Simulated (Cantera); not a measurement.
## Si + H₂O + H₂ (thermal oxidation and active oxidation of silicon)

Charge: 1 mol Si, 0.0013 mol H₂O, 98 mol H₂.

Equilibrium computed with Cantera from the NASA thermochemical tables; the gas is ideal and each condensed phase is pure. Candidate condensed phases: H₂O, Si, SiO₂; 18 gas species. Mutual solubility and eutectic melting of coexisting phases are not modelled. The tables hold silica as quartz up to 1696 K and as liquid above; real silica turns to tridymite and cristobalite and melts near 1996 K. Gases not in the tables: Si(OH)₄. Equilibrium is a limit: real reactors are often held back by kinetics, nucleation or transport.

Stable condensed phases:

```
T in °C \ P in Pa
            0.10    0.50     2.5      13      63     320    1600    7900   40000  200000 1000000
   1100        A       A       A       A       A       A       A       A       A       A       B
   1075        A       A       A       A       A       A       A       A       A       B       B
   1050        A       A       A       A       A       A       A       A       A       B       B
   1025        A       A       A       A       A       A       A       A       A       B       B
   1000        A       A       A       A       A       A       A       A       B       B       B
    975        A       A       A       A       A       A       A       A       B       B       B
    950        A       A       A       A       A       A       A       B       B       B       B
    925        A       A       A       A       A       A       A       B       B       B       B
    900        A       A       A       A       A       A       A       B       B       B       B
    875        A       A       A       A       A       A       B       B       B       B       B
    850        A       A       A       A       A       A       B       B       B       B       B
    825        A       A       A       A       A       B       B       B       B       B       B
```

A: Si; B: Si + SiO₂.
